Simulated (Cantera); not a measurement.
Input: 1 mol SrF2, 0.036 mol HF, 4 mol H2, equilibrated at 0.00308 Torr.

These are equilibrium values from Cantera (NASA tables, ideal gas, pure condensed phases), not measurements of a reactor. Candidate condensed phases: Sr, SrF2; 14 gas species. Equilibrium is a limit: real reactors are often held back by kinetics, nucleation or transport.

x: gas mole fraction; n: condensed amount in mol.

```csv
T (K),x H2,x HF,x SrF2,x SrF,n SrF2(s)
623,0.991,0.00892,<1e-12,<1e-12,1.00
723,0.991,0.00892,<1e-12,<1e-12,1.00
823,0.991,0.00892,<1e-12,<1e-12,1.00
923,0.991,0.00892,2.06e-10,<1e-12,1.00
1023,0.991,0.00892,5.36e-8,?,1.00
1123,0.991,0.00892,5.04e-6,?,1.000
1223,0.991,0.00894,0.000219,?,0.999
1323,0.981,0.0111,0.00518,?,0.970
```

### Question
What belongs in the gaps?

### Answer

- 1023, x SrF: 1.36e-10
- 1123, x SrF: 9.88e-8
- 1223, x SrF: 2.35e-5
- 1323, x SrF: 0.00189
